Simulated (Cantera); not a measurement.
A closed system holds: 1 mol Ti(NMe₂)₄, 1.9 mol N₂, held at 1698.15 K and 22.0 Pa.

Method: chemical equilibrium by Gibbs-energy minimisation in Cantera with the NASA 1993 tables (ideal gas, pure condensed phases). Candidate condensed phases: C, C₆H₆, C₇H₈, C₈H₁₈, Ti, TiC, TiN; 93 gas species. The feed counts by its element totals alone. TiC: taken at fixed stoichiometry. Kinetics and transport are ignored.

Base state: H₂ 0.746, N₂ 0.243, H 0.00843, HCN 0.00155, C₂H₂ (acetylene) 5.39e-5, HNC 4.60e-5 (mole fractions); condensed: C(graphite) + TiC(s).

What changes in the equilibrium state with this change: pressure from 22.0 Pa to 4.30 mbar?


| species | before | after |
|---|---|---|
| H₂ | 0.746 | 0.752 |
| N₂ | 0.243 | 0.244 |
| H | 0.00843 | 0.00192 |
| C₂H₂ (acetylene) | 5.39e-5 | 5.43e-5 |
| HCN | 0.00155 | 0.00155 |
| C(graphite), mol | 6.97 | 6.97 |
| TiC(s), mol | 1.00 | 1.00 |

What changes in the equilibrium state with this change: Ti(NMe₂)₄ replaced by Ti?


```tsv
species	before	after
N₂	0.243	1.00
H₂	0.746	0
H	0.00843	0
HCN	0.00155	0
C₂H₂ (acetylene)	5.39e-5	0
HNC	4.60e-5	0
C(graphite), mol	6.97	0
TiC(s), mol	1.00	0
TiN(s), mol	0	1.00
```
TiN: taken at fixed stoichiometry.
